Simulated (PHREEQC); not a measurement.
Dissolve 0.0001 mol PbCl2, 0.015 mol HBF4 and 0.0051 mol Zn(NO3)2 per kg of water at 25 °C. Closed to the air; pH follows from the charge balance.

Model: ion-association model, wateq4f.dat, run in PHREEQC.

```tsv
quantity	before	after
pH	1.92	1.91
ionic strength (mol/kgw)	0.0294	0.0217
Pb+2 (mol/kgw)	9.21e-5	9.52e-5
PbCl+ (mol/kgw)	3.78e-7	4.23e-7
PbOH+ (mol/kgw)	9.11e-11	9.85e-11
PbCl2 (mol/kgw)	8.50e-11	9.91e-11
SI of Cotunnite (PbCl2)	-7.10	-7.03
SI of Pb(OH)2 (Pb(OH)2)	-8.63	-8.60
```

Problem. Which change was made?
(A) diluted 2-fold with water
(B) Zn(NO3)2 from 0.0051 to 0.0255 mol/kgw
(C) HBF4 left out
(D) Zn(NO3)2 left out
(E) Zn(NO3)2 from 0.0051 to 0.00255 mol/kgw

Solution. E, Zn(NO3)2 from 0.0051 to 0.00255 mol/kgw

This is a speciation only: nothing precipitates in the calculation. Real BF4- forms and hydrolyses slowly; the run takes it at equilibrium.
